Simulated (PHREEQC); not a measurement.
Consider water at 20 °C with 0.087 mol Al2(SO4)3, 0.045 mol MgBr2 and 0.00072 mol CaBr2 per kg of water. Closed to the air; pH follows from the charge balance.

All values are PHREEQC results (ion-association model, phreeqc.dat), not measurements.

Each row changes one thing in this solution. This is a speciation only: nothing precipitates in the calculation.

```
case                                            pH  ionic strength (mol/kgw)
--------------------------------------------  ----  ------------------------
as made                                       3.82                     0.376
diluted 2-fold with water                     3.89                     0.206
Al2(SO4)3 from 0.087 to 0.0087 mol/kgw        3.92                     0.176
Al2(SO4)3 left out                            6.66                     0.137
CaBr2 replaced by SrBr2 at the same molality  3.81                     0.376
Al2(SO4)3 from 0.087 to 0.0435 mol/kgw        3.84                     0.271
MgBr2 left out                                3.90                     0.258
```

Some of these states are supersaturated (in Gibbsite (slow to form), Celestite, for instance).
